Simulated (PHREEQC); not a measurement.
0.076 g of hydrous ferric oxide (600 m²/g; 0.2 weak and 0.005 strong sites per Fe, Dzombak-Morel constants, diffuse double layer) in 1 kg of water with 0.005 mol/kgw of an inert sodium salt, at 25 °C; the pH is set by adding NaOH or the inert anion's acid. O2 is buffered at 0.21 atm. No CO2 enters from the air. No solid was allowed to form.

Base run: PHREEQC, ion-association model, wateq4f.dat. Each further column changes one thing. The table gives surface charge σ (C/m²).

```json
[
 {"pH": "3", "base": "0.303", "background salt from 0.005 to 0.0005 mol/kgw": "0.239", "oxide from 0.076 to 0.38 g/kgw": "0.304", "0.00021 mol/kgw NaAsO2 added": "0.150"},
 {"pH": "3.67", "base": "0.221", "background salt from 0.005 to 0.0005 mol/kgw": "0.131", "oxide from 0.076 to 0.38 g/kgw": "0.223", "0.00021 mol/kgw NaAsO2 added": "0.099"},
 {"pH": "4.33", "base": "0.147", "background salt from 0.005 to 0.0005 mol/kgw": "0.072", "oxide from 0.076 to 0.38 g/kgw": "0.149", "0.00021 mol/kgw NaAsO2 added": "0.065"},
 {"pH": "5.67", "base": "0.051", "background salt from 0.005 to 0.0005 mol/kgw": "0.019", "oxide from 0.076 to 0.38 g/kgw": "0.051", "0.00021 mol/kgw NaAsO2 added": "0.026"},
 {"pH": "6.33", "base": "0.027", "background salt from 0.005 to 0.0005 mol/kgw": "0.009", "oxide from 0.076 to 0.38 g/kgw": "0.027", "0.00021 mol/kgw NaAsO2 added": "0.016"},
 {"pH": "7", "base": "0.013", "background salt from 0.005 to 0.0005 mol/kgw": "0.004", "oxide from 0.076 to 0.38 g/kgw": "0.013", "0.00021 mol/kgw NaAsO2 added": "0.008"},
 {"pH": "7.67", "base": "0.004", "background salt from 0.005 to 0.0005 mol/kgw": "0.001", "oxide from 0.076 to 0.38 g/kgw": "0.004", "0.00021 mol/kgw NaAsO2 added": "0.003"},
 {"pH": "8.33", "base": "-0.002", "background salt from 0.005 to 0.0005 mol/kgw": "-0.001", "oxide from 0.076 to 0.38 g/kgw": "-0.002", "0.00021 mol/kgw NaAsO2 added": "-0.002"},
 {"pH": "9.67", "base": "-0.021", "background salt from 0.005 to 0.0005 mol/kgw": "-0.008", "oxide from 0.076 to 0.38 g/kgw": "-0.021", "0.00021 mol/kgw NaAsO2 added": "-0.017"},
 {"pH": "10.33", "base": "-0.042", "background salt from 0.005 to 0.0005 mol/kgw": "-0.018", "oxide from 0.076 to 0.38 g/kgw": "-0.043", "0.00021 mol/kgw NaAsO2 added": "-0.035"},
 {"pH": "11", "base": "-0.081", "background salt from 0.005 to 0.0005 mol/kgw": "-0.049", "oxide from 0.076 to 0.38 g/kgw": "-0.081", "0.00021 mol/kgw NaAsO2 added": "-0.074"}
]
```

The oxide is taken as insoluble; below pH 4 it would dissolve.
